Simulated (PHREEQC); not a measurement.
A solution holds 1.9 mmol/kgw NaHS, 8.8 mmol/kgw NaHCO3 and 0.024 mmol/kgw NaAsO2, at 25 °C. Closed to the air; pH follows from the charge balance.

Equilibrium calculation in PHREEQC: ion-association model, wateq4f.dat.

Precipitation was switched off in this run.

Q: Order these S species by the share of S that they hold, largest first: H2S, HS-, AsS(OH)(HS)-.

A: HS- (95 %), H2S (2.8 %), AsS(OH)(HS)- (2.5 %)

The pH is 8.42 and the ionic strength 0.0108 mol/kgw. The polysulfide entries of wateq4f.dat were taken out for this run.
